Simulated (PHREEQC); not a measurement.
Part of a PHREEQC output (ion-association model, phreeqc.dat) (species under 1e-09 mol/kgw left out):

```
Initial solution 1.

-----------------------------Solution composition------------------------------

	Elements           Molality       Moles

	Cl                3.620e-01   3.620e-01
	Mg                1.500e-01   1.500e-01
	Na                6.400e-03   6.400e-03
	Sr                3.100e-02   3.100e-02

----------------------------Description of solution----------------------------

                                       pH  =   8.697      Charge balance
                                       pe  =   4.000
    Specific Conductance (µS/cm,  80°C)  = 69473
                        Density (g/cm³)  =   0.98787
                               Volume (L)  =   1.03197
                        Activity of water  =   0.991
                 Ionic strength (mol/kgw)  =   5.370e-01
                       Mass of water (kg)  =   1.000e+00
                 Total alkalinity (eq/kg)  =   6.400e-03
                       Temperature (°C)  =  80.00
                  Electrical balance (eq)  =   1.300e-12
 Percent error, 100*(Cat-|An|)/(Cat+|An|)  =   0.00
                               Iterations  =   7
                                  Total H  = 1.110188e+02
                                  Total O  = 5.551262e+01

----------------------------Distribution of species----------------------------

                                               Log       Log       Log    mole V
   Species          Molality    Activity  Molality  Activity     Gamma  cm³/mol

   OH-             2.132e-04   1.272e-04    -3.671    -3.895    -0.224     -2.94
   H+              2.704e-09   2.007e-09    -8.568    -8.697    -0.130      0.00
   H2O             5.551e+01   9.907e-01     1.744    -0.004     0.000     18.54
Cl            3.620e-01
   Cl-             3.620e-01   2.226e-01    -0.441    -0.652    -0.211     18.39
Mg            1.500e-01
   Mg+2            1.438e-01   3.604e-02    -0.842    -1.443    -0.601    -22.17
   MgOH+           6.187e-03   4.277e-03    -2.209    -2.369    -0.160     (0)
Na            6.400e-03
   Na+             6.400e-03   4.386e-03    -2.194    -2.358    -0.164      0.82
Sr            3.100e-02
   Sr+2            3.100e-02   6.754e-03    -1.509    -2.170    -0.662    -17.32
   SrOH+           2.630e-07   1.710e-07    -6.580    -6.767    -0.187     (0)

------------------------------Saturation indices-------------------------------

  Phase               SI** log IAP   log K(353 K,   1 atm)

  H2(g)           -25.62    -28.75   -3.13  H2
  H2O(g)           -0.34     -0.00    0.33  H2O
  Halite           -4.62     -3.01    1.61  NaCl
  O2(g)           -16.81    -19.91   -3.11  O2

**For a gas, SI = log10(fugacity). Fugacity = pressure * phi / 1 atm.
  For ideal gases, phi = 1.
```

Problem. What share of the Mg does its main species hold, and what mean charge does dissolved Mg carry?

Solution. Mg+2 holds 96 % of the Mg; over all its species the charge per Mg is 1.96.

Precipitation was switched off in this run. At this temperature some constants are extrapolated from 25 °C, and those without enthalpy data are left unchanged. Rows of some solids may be left out of the saturation table. The pe isn't typed and stays at its default of 4, so the indices of metals, sulfur and redox gases mean little. Solids whose constants lack an enthalpy keep their 25 °C log K in the table.
